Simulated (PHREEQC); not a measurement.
Brine

Make-up at 25 °C: 3.9 mol KOH, 0.041 mol Na2B4O7 and 0.0014 mol H4SiO4 per kg of water. Closed to the air; pH follows from the charge balance.

Equilibrium calculation in PHREEQC: Pitzer model, pitzer.dat.

Each row changes one thing in this solution. This is a speciation only: nothing precipitates in the calculation.

```csv
case,pH,SI of NaBO2:4H2O (NaBO2:4H2O),"SI of Boric_acid,s (B(OH)3)"
as made,14.99,-2.80,-6.52
diluted 2-fold with water,14.35,-3.36,-6.32
H4SiO4 left out,14.99,-2.80,-6.52
H4SiO4 from 0.0014 to 0.00014 mol/kgw,14.99,-2.80,-6.52
```

In brines, pH and single-ion activities rest on the MacInnes convention.
